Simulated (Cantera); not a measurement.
**Premixed flame**

A freely propagating, adiabatic, planar premixed flame of CH4 : C2H6 : C3H8 : O2 : N2 = 1 : 0.21 : 0.087 : 3.74 : 14.1 (molar parts), equivalence ratio 0.85, unburnt at 675 K and 533 Torr; mixture-averaged transport, grid criteria slope 0.08 and curve 0.16, no radiation.

Cantera simulation using GRI-Mech 3.0 (53 species, 325 reactions); the numbers are that mechanism's predictions, not measurements. Burning velocities carry a grid error of a few per cent, more on coarse grids.

| z (mm) | T (K) | u (m/s) | x CH4 | x C2H6 | x C3H8 | x CH2CO | x H2O2 | x C2H4 |
|---|---|---|---|---|---|---|---|---|
| -1.26 | 675 | 1.69 | 0.0522 | 0.0110 | 0.00454 | <1e-8 | 1.41e-8 | 2.13e-7 |
| -0.839 | 676 | 1.69 | 0.0521 | 0.0109 | 0.00454 | 4.16e-8 | 1.59e-7 | 3.18e-6 |
| -0.629 | 681 | 1.71 | 0.0517 | 0.0109 | 0.00453 | 2.78e-7 | 7.16e-7 | 1.78e-5 |
| -0.419 | 714 | 1.80 | 0.0502 | 0.0107 | 0.00447 | 3.53e-6 | 3.85e-6 | 0.000154 |
| -0.210 | 990 | 2.53 | 0.0393 | 0.00838 | 0.00336 | 9.46e-5 | 1.42e-5 | 0.00155 |
| -0.105 | 1350 | 3.50 | 0.0240 | 0.00379 | 0.00118 | 0.000342 | 1.19e-5 | 0.00257 |
| 0 | 1711 | 4.49 | 0.00696 | 0.000265 | 3.70e-5 | 0.000377 | 1.50e-6 | 0.00102 |
| 0.105 | 1864 | 4.90 | 0.000711 | 1.27e-6 | 3.86e-8 | 7.64e-5 | 3.71e-7 | 5.70e-5 |
| 0.210 | 1906 | 5.00 | 3.99e-5 | <1e-8 | <1e-8 | 5.45e-6 | 2.80e-7 | 1.20e-6 |
| 0.419 | 1952 | 5.09 | 1.58e-7 | <1e-8 | <1e-8 | 2.55e-8 | 2.46e-7 | <1e-8 |
| 0.839 | 2014 | 5.22 | <1e-8 | <1e-8 | <1e-8 | <1e-8 | 1.97e-7 | <1e-8 |
| 1.68 | 2092 | 5.40 | <1e-8 | <1e-8 | <1e-8 | <1e-8 | 1.49e-7 | <1e-8 |
| 3.35 | 2172 | 5.57 | <1e-8 | <1e-8 | <1e-8 | <1e-8 | 1.13e-7 | <1e-8 |
x: mole fraction of selected species; z is measured from the peak of heat release.

| Item | Result |
|---|---|
| laminar burning velocity | 169 cm/s |
| thermal thickness | 0.419 mm |
| peak x(CH2CO) | 0.000445 |
| peak x(H2O2) | 1.53e-5 |
| peak x(C2H4) | 0.00257 |
| grid points | 151 |
